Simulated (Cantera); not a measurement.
## Stirred combustor or abatement burner

A perfectly stirred reactor is fed with 7.13 % C2H4, 19.5 % O2, 73.4 % N2, equivalence ratio 1.1, at 180000 Pa; it is adiabatic with a 725 K inlet, and is followed from long to short residence time, starting on the burning branch (τ in s: 0.34, 0.12, 0.039, 0.013, 0.0046, 0.0016, 0.00053, 0.00018, 6.2e-05).

Model: GRI-Mech 3.0 (53 species, 325 reactions), integrated in Cantera. GRI-Mech 3.0 was tuned for natural gas; its chemistry of ethylene as a main component is partial and can be far from experiment.

```
τ (s)    T (K)    x C2H4     x O2     x OH    x NO2    x CH2    x CH4  x H2O
-------  -----  --------  -------  -------  -------  -------  -------  -----
0.34      2591   6.91e-8  0.00666  0.00771  8.62e-7  1.22e-8  4.85e-9  0.122
0.12      2590   1.95e-7  0.00674  0.00775  8.45e-7  3.42e-8  1.35e-8  0.122
0.039     2587   5.88e-7  0.00700  0.00789  7.96e-7  1.03e-7  3.95e-8  0.122
0.013     2578   1.68e-6  0.00764  0.00824  6.87e-7  2.92e-7  1.04e-7  0.121
0.0046    2555   4.34e-6  0.00898  0.00894  5.19e-7  7.27e-7  2.29e-7  0.120
0.0016    2505   1.06e-5   0.0114   0.0101  3.19e-7  1.65e-6  4.37e-7  0.117
0.00053   2421   2.61e-5   0.0149   0.0115  1.53e-7  3.50e-6  8.24e-7  0.112
0.00018   2321   6.47e-5   0.0188   0.0124  6.94e-8  7.20e-6  1.79e-6  0.107
6.2e-5    2223  0.000176   0.0234   0.0123  3.53e-8  1.58e-5  4.95e-6  0.102
```
x: mole fraction; the columns are a selection and need not sum to one.
